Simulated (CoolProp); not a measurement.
20 sccm (0 °C, 1 atm) of nitrogen bubbles through liquid acetone at 301.4 K and leaves saturated at a total pressure of 0.15 MPa (ideal gas phase). Each further row changes one setting.

The numbers come from the reference Helmholtz-energy equation of state, Lemmon 2006 in CoolProp. It is a short technical equation, of lower accuracy than the large ones.

| case | vapour pressure (kPa) | mole fraction of vapour | delivery (mg/min) | delivery (sccm) | change of delivery for a bath 1 K warmer (%) |
|---|---|---|---|---|---|
| as stated | 35.3 | 0.235 | 15.9 | 6.15 | 5.7 |
| bath temperature 306.4 K | (withheld) | 0.289 | 21.1 | 8.13 | (withheld) |
| total pressure 0.3 MPa | 35.3 | (withheld) | (withheld) | 2.67 | (withheld) |

Some entries are withheld; supply them.


- bath temperature 306.4 K, vapour pressure (kPa): 43.4
- bath temperature 306.4 K, change of delivery for a bath 1 K warmer (%): 5.9
- total pressure 0.3 MPa, mole fraction of vapour: 0.118
- total pressure 0.3 MPa, delivery (mg/min): 6.91
- total pressure 0.3 MPa, change of delivery for a bath 1 K warmer (%): 4.9
